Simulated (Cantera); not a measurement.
**Thermodynamics of fluorocarbon and chlorocarbon gases, feed CCl₄ + HCl**

A closed system holds: 1 mol CCl₄, 0.96 mol HCl, at 100 Torr.

Equilibrium computed with Cantera from the NASA thermochemical tables; the gas is ideal and each condensed phase is pure. Candidate condensed phases: C, C₆H₆, C₇H₈, C₈H₁₈; 91 gas species. The tables' values for CCl are old estimates; treat these amounts as uncertain. Kinetics and transport are ignored.

| T (K) | x Cl | x HCl | x Cl₂ | x H | x H₂ | n C(graphite) |
|---|---|---|---|---|---|---|
| 2200 | 0.764 | 0.200 | 0.0355 | 4.54e-5 | 8.66e-6 | 0.999 |
| 2250 | 0.774 | 0.199 | 0.0268 | 7.68e-5 | 1.43e-5 | 0.999 |
| 2300 | 0.782 | 0.197 | 0.0203 | 0.000128 | 2.32e-5 | 0.999 |
| 2350 | 0.788 | 0.196 | 0.0155 | 0.000208 | 3.72e-5 | 0.999 |
| 2400 | 0.792 | 0.195 | 0.0119 | 0.000334 | 5.87e-5 | 0.999 |
| 2450 | 0.796 | 0.195 | 0.00926 | 0.000525 | 9.12e-5 | 0.999 |
| 2500 | 0.798 | 0.194 | 0.00725 | 0.000813 | 0.000139 | 0.999 |
| 2550 | 0.800 | 0.193 | 0.00572 | 0.00124 | 0.000210 | 0.999 |
| 2600 | 0.802 | 0.191 | 0.00455 | 0.00185 | 0.000310 | 0.999 |
| 2650 | 0.803 | 0.190 | 0.00365 | 0.00272 | 0.000449 | 0.998 |
| 2700 | 0.804 | 0.188 | 0.00295 | 0.00393 | 0.000639 | 0.997 |
| 2750 | 0.806 | 0.185 | 0.00241 | 0.00559 | 0.000890 | 0.996 |
| 2800 | 0.807 | 0.182 | 0.00198 | 0.00780 | 0.00121 | 0.993 |
| 2850 | 0.808 | 0.177 | 0.00163 | 0.0107 | 0.00161 | 0.989 |
x: gas mole fraction; n: condensed amount in mol.

From 2200 K to 2850 K the condensed part is C(graphite). The main C-bearing gas is C₂Cl₂ at 2200 K and C₃ at 2850 K.
